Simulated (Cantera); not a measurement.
Input: 1 mol C₂F₆, 0.012 mol F₂, held at 0.100 bar.

Equilibrium computed with Cantera from the NASA thermochemical tables; the gas is ideal and each condensed phase is pure. Candidate condensed phases: C; 13 gas species. The feed counts by its element totals alone. The tables' values for C₂F₄ are old estimates; treat these amounts as uncertain. Gases not in the tables: C₂F₆ and larger saturated fluorocarbons. The numbers say what is thermodynamically allowed, not how fast it happens.

log p: log10 of the partial pressure in bar; n: condensed amount in mol.

| T (K) | log p CF₄ | log p CF₂ | log p F | log p CF₃ | log p CF | log p C₂F₂ | log p C₂F₄ | n C(graphite) |
|---|---|---|---|---|---|---|---|---|
| 2100 | -1.04 | -2.13 | -2.81 | -3.04 | -4.94 | [?] | -5.92 | 0.438 |
| 2175 | -1.08 | -1.91 | -2.55 | -2.87 | -4.54 | [?] | -5.72 | 0.399 |
| 2250 | -1.13 | -1.72 | -2.31 | -2.73 | -4.17 | [?] | -5.55 | 0.341 |
| 2325 | -1.21 | -1.56 | -2.09 | -2.63 | -3.83 | [?] | -5.42 | 0.256 |
| 2400 | -1.33 | -1.43 | -1.90 | -2.56 | -3.52 | [?] | -5.35 | 0.143 |
| 2475 | -1.50 | -1.33 | -1.73 | -2.54 | -3.25 | -5.37 | -5.34 | 0.0114 |
| 2550 | -1.68 | -1.33 | -1.54 | -2.57 | -3.11 | -5.38 | -5.50 | 0 |
| 2625 | -1.95 | -1.33 | -1.41 | -2.66 | -2.94 | [?] | -5.66 | 0 |
| 2700 | -2.31 | -1.34 | -1.34 | -2.80 | -2.73 | [?] | -5.82 | 0 |

Question: Some entries are withheld; supply them.

Answer: 
- 2100, log p C₂F₂: -6.96
- 2175, log p C₂F₂: -6.56
- 2250, log p C₂F₂: -6.20
- 2325, log p C₂F₂: -5.88
- 2400, log p C₂F₂: -5.60
- 2625, log p C₂F₂: -5.31
- 2700, log p C₂F₂: -5.15
